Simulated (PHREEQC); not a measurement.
Part of a PHREEQC output (ion-association model, phreeqc.dat) (species under 1e-09 mol/kgw left out):

```
Initial solution 1.

-----------------------------Solution composition------------------------------

	Elements           Molality       Moles

	F                 2.303e-01   2.303e-01
	Na                3.000e-04   3.000e-04

----------------------------Description of solution----------------------------

                                       pH  =   1.790      Charge balance
                                       pe  =   4.000
    Specific Conductance (µS/cm,  20°C)  = 5631
                        Density (g/cm³)  =   1.00015
                               Volume (L)  =   1.00446
                        Activity of water  =   0.996
                 Ionic strength (mol/kgw)  =   1.847e-02
                       Mass of water (kg)  =   1.000e+00
                 Total alkalinity (eq/kg)  =  -2.300e-01
                       Temperature (°C)  =  20.00
                  Electrical balance (eq)  =  -7.102e-15
 Percent error, 100*(Cat-|An|)/(Cat+|An|)  =  -0.00
                               Iterations  =   9
                                  Total H  = 1.112424e+02
                                  Total O  = 5.550622e+01

----------------------------Distribution of species----------------------------

                                               Log       Log       Log    mole V
   Species          Molality    Activity  Molality  Activity     Gamma  cm³/mol

   H+              1.817e-02   1.623e-02    -1.741    -1.790    -0.049      0.00
   H2O             5.551e+01   9.959e-01     1.744    -0.002     0.000     18.05
F             2.303e-01
   HF              2.039e-01   2.048e-01    -0.691    -0.689     0.002     12.26
   F-              1.055e-02   9.199e-03    -1.977    -2.036    -0.059     -1.29
   HF2-            7.917e-03   6.932e-03    -2.101    -2.159    -0.058     21.90
   NaF             1.382e-06   1.387e-06    -5.860    -5.858     0.002      7.06
Na            3.000e-04
   Na+             2.986e-04   2.621e-04    -3.525    -3.582    -0.057     -1.61
   NaF             1.382e-06   1.387e-06    -5.860    -5.858     0.002      7.06

------------------------------Saturation indices-------------------------------

  Phase               SI** log IAP   log K(293 K,   1 atm)

  H2(g)           -11.62    -14.71   -3.09  H2
  H2O(g)           -1.64     -0.00    1.63  H2O
  O2(g)           -61.76    -64.61   -2.85  O2

**For a gas, SI = log10(fugacity). Fugacity = pressure * phi / 1 atm.
  For ideal gases, phi = 1.
```

Task: What share of the F does its main species hold, and what mean charge does dissolved F carry?

Result: HF holds 89 % of the F; over all its species the charge per F is -0.08.

This is a speciation only: nothing precipitates in the calculation. Rows of some solids may be left out of the saturation table. The pe isn't typed and stays at its default of 4, so the indices of metals, sulfur and redox gases mean little. The printed conductance leaves out ions that have no diffusion coefficient in the database.
